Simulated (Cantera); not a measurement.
A Cantera script and what it prints.

```python
import numpy as np
import cantera as ct

gas_names = """
    C CCL CCLF3 CCL2 CCL2F2 CCL3 CCL3F CCL4 CF CF2 CF3 CF4 CH CHCL CHCLF2 CHCL2F CHCL3 CHF3 CH2 CH2CLF
    CH2CL2 CH2F2 CH3 CH3CL CH3F CH4 C2 C2CL2 C2CL4 C2CL6 C2F2 C2F4 C2H C2HCL C2HF C2H2,acetylene
    C2H2,vinylidene C2H3,vinyl C2H4 C2H5 C2H6 C3 C3H3,propargyl C3H4,allene C3H4,propyne C3H4,cyclo-
    C3H5,allyl C3H6,propylene C3H6,cyclo- C3H7,n-propyl C3H7,i-propyl C3H8 C4 C4H2 C4H4,1,3-cyclo-
    C4H6,butadiene C4H6,2-butyne C4H6,cyclo- C4H8,1-butene C4H8,cis2-buten C4H8,tr2-butene
    C4H8,isobutene C4H8,cyclo- C4H9,n-butyl C4H9,i-butyl C4H9,s-butyl C4H9,t-butyl C4H10,isobutane
    C4H10,n-butane C5 C5H6,1,3cyclo- C5H8,cyclo- C5H10,1-pentene C5H10,cyclo- C5H11,pentyl
    C5H11,t-pentyl C5H12,n-pentane C5H12,i-pentane CH3C(CH3)2CH3 C6H2 C6H5,phenyl C6H6 C6H10,cyclo-
    C6H12,1-hexene C6H12,cyclo- C6H13,n-hexyl C7H7,benzyl C7H8 C7H14,1-heptene C7H15,n-heptyl
    C7H16,n-heptane C8H8,styrene C8H10,ethylbenz C8H16,1-octene C8H17,n-octyl C8H18,isooctane
    C8H18,n-octane C9H19,n-nonyl C10H8,naphthale C10H21,n-decyl C12H9,o-bipheny C12H10,bipheny CL CLF
    CLF3 CL2 F F2 H HCL HF H2 H2F2 H3F3 H4F4 H5F5 H6F6 H7F7
""".split()
cond_names = """
    C(gr) C6H6(L) C7H8(L) C8H18(L),n-octa
""".split()


def load(file, names, dense=False):
    # The tables refer to 1 bar. Condensed volumes are neglected.
    table = {s.name: s for s in ct.Species.list_from_file(file)}
    out = []
    for n in names:
        d = dict(table[n].input_data)
        d["thermo"] = dict(d["thermo"], **{"reference-pressure": 1e5})
        if dense:
            d["equation-of-state"] = {"model": "constant-volume", "density": "1e6 g/cm^3"}
        out.append(ct.Species.from_dict(d))
    return out


gas = ct.Solution(thermo="ideal-gas", species=load("nasa_gas.yaml", gas_names))
cond = {s.name: ct.Solution(thermo="fixed-stoichiometry", species=[s], name=s.name)
        for s in load("nasa_condensed.yaml", cond_names, dense=True)}
atoms = {
    'c-C4F8': {'C': 4, 'F': 8},
    'HCl': {'H': 1, 'CL': 1},
}
top_T = {'C(gr)': 4500}  # K; cautious upper limits of use, not melting points


def equilibrate(T, P, feed):
    n = {}
    for name, mol in feed.items():
        for a, k in atoms[name].items():
            n[a] = n.get(a, 0.0) + k * mol
    gas.TPX = T, P, n
    mass = sum(n.values()) * gas.mean_molecular_weight
    gas.equilibrate("TP")
    valid = [c for c in cond.values() if c.min_temp <= T <= top_T.get(c.name, c.max_temp)]
    mix = ct.Mixture([(gas, mass / gas.mean_molecular_weight)] + [(c, 0.0) for c in valid])
    mix.T, mix.P = T, P
    mix.equilibrate("TP", solver="vcs", rtol=1e-11, max_steps=5000)
    return mix


results = []
feed = {'c-C4F8': 1, 'HCl': 0.016}  # mol
T = 1323  # K
P = 7300  # Pa
mix = equilibrate(T, P, feed)
results.append((T, P, feed, dict(zip(mix.species_names, mix.species_moles))))
print(gas.report(threshold=0.001))
for i in range(1, mix.n_phases):
    print(f"{mix.phase(i).name:16s} {mix.phase_moles(i):12.5e} mol")
```

Output:

```
       temperature   1323 K
          pressure   7300 Pa
           density   0.057992 kg/m^3
  mean mol. weight   87.385 kg/kmol
   phase of matter   gas

                          1 kg             1 kmol
                     ---------------   ---------------
          enthalpy       -9.5154e+06        -8.315e+08  J
   internal energy       -9.6413e+06        -8.425e+08  J
           entropy            4691.1        4.0993e+05  J/K
    Gibbs function       -1.5722e+07       -1.3738e+09  J
 heat capacity c_p            1159.1        1.0129e+05  J/K
 heat capacity c_v              1064             92977  J/K

                      mass frac. Y      mole frac. X     chem. pot. / RT
                     ---------------   ---------------   ---------------
             CCLF3         0.0033996          0.002844           -114.43
               CF4           0.99277           0.98578           -125.82
                CL        0.00084107         0.0020732           -19.569
               CL2         0.0011054         0.0013624           -39.138
                HF         0.0017533          0.007658           -55.692
     [ +113 minor]        0.00012854        0.00028257

C(gr)             2.00241e+00 mol
```

These are equilibrium values from Cantera (NASA tables, ideal gas, pure condensed phases), not measurements of a reactor. The feed counts by its element totals alone. Gases not in the tables: C2F6 and larger saturated fluorocarbons.
